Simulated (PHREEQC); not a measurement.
Part of a PHREEQC output (ion-association model, phreeqc.dat) (species under 1e-09 mol/kgw left out):

```
Initial solution 1.

-----------------------------Solution composition------------------------------

	Elements           Molality       Moles

	F                 1.640e-02   1.640e-02
	N(-3)             1.700e-03   1.700e-03
	Si                6.100e-06   6.100e-06

----------------------------Description of solution----------------------------

                                       pH  =   2.651      Charge balance
                                       pe  =   4.000
    Specific Conductance (µS/cm,  25°C)  = 1116
                        Density (g/cm³)  =   0.99722
                               Volume (L)  =   1.00315
                        Activity of water  =   1.000
                 Ionic strength (mol/kgw)  =   4.084e-03
                       Mass of water (kg)  =   1.000e+00
                 Total alkalinity (eq/kg)  =  -1.470e-02
                       Temperature (°C)  =  25.00
                  Electrical balance (eq)  =   1.411e-18
 Percent error, 100*(Cat-|An|)/(Cat+|An|)  =   0.00
                               Iterations  =  18
                                  Total H  = 1.110339e+02
                                  Total O  = 5.550622e+01

----------------------------Distribution of species----------------------------

                                               Log       Log       Log    mole V
   Species          Molality    Activity  Molality  Activity     Gamma  cm³/mol

   H+              2.378e-03   2.232e-03    -2.624    -2.651    -0.027      0.00
   H2O             5.551e+01   9.997e-01     1.744    -0.000     0.000     18.07
F             1.640e-02
   HF              1.212e-02   1.213e-02    -1.917    -1.916     0.000     12.50
   F-              3.885e-03   3.623e-03    -2.411    -2.441    -0.030     -1.29
   HF2-            1.806e-04   1.686e-04    -3.743    -3.773    -0.030     22.09
   SiF6-2          6.100e-06   4.649e-06    -5.215    -5.333    -0.118     42.69
N(-3)         1.700e-03
   NH4+            1.700e-03   1.583e-03    -2.770    -2.801    -0.031     17.99
Si            6.100e-06
   SiF6-2          6.100e-06   4.649e-06    -5.215    -5.333    -0.118     42.69

------------------------------Saturation indices-------------------------------

  Phase               SI** log IAP   log K(298 K,   1 atm)

  Chalcedony       -6.71    -10.26   -3.55  SiO2
  H2(g)           -13.35    -16.45   -3.10  H2
  H2O(g)           -1.50     -0.00    1.50  H2O
  NH3(g)          -11.19     -9.39    1.80  NH3
  O2(g)           -56.58    -59.48   -2.89  O2
  Quartz           -6.28    -10.26   -3.98  SiO2
  SiO2(a)          -7.55    -10.26   -2.71  SiO2

**For a gas, SI = log10(fugacity). Fugacity = pressure * phi / 1 atm.
  For ideal gases, phi = 1.
```

What share of the F does its main species hold, and what mean charge does dissolved F carry?

HF holds 74 % of the F; over all its species the charge per F is -0.25.

No solid was allowed to form. SiF6-2 is the database's only silicon fluoride. Rows of some solids may be left out of the saturation table. The pe isn't typed and stays at its default of 4, so the indices of metals, sulfur and redox gases mean little. The printed conductance leaves out ions that have no diffusion coefficient in the database.
